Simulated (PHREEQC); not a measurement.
H2SO4 is added in steps, without added water, to 1 kg of water holding 0.00078 mol NaAsO2 and 0.022 mol NaHCO3, at 20 °C. The system is closed to oxygen. The system is closed to CO2. Only these solids could form: Arsenolite, Mirabilite, Nahcolite, Natron.

Base run: PHREEQC, ion-association model, wateq4f.dat. Each further column changes one thing. The table gives pH.

| H2SO4 added (mol) | base | NaHCO3 from 0.022 to 0.11 mol/kgw | NaAsO2 from 0.00078 to 0.0039 mol/kgw | NaHCO3 from 0.022 to 0.0242 mol/kgw | no solid may form |
|---|---|---|---|---|---|
| 0 | 8.64 | 8.16 | 9.12 | 8.61 | 8.64 |
| 0.002167 | 7.03 | 7.65 | 7.79 | 7.07 | 7.03 |
| 0.004333 | 6.56 | 7.34 | 6.86 | 6.62 | 6.56 |
| 0.0065 | 6.21 | 7.15 | 6.46 | 6.30 | 6.21 |
| 0.008667 | 5.83 | 7.00 | 6.11 | 5.97 | 5.83 |
| 0.01083 | 5.04 | 6.88 | 5.68 | 5.51 | 5.04 |
| 0.013 | 2.73 | 6.77 | 3.96 | 3.23 | 2.73 |
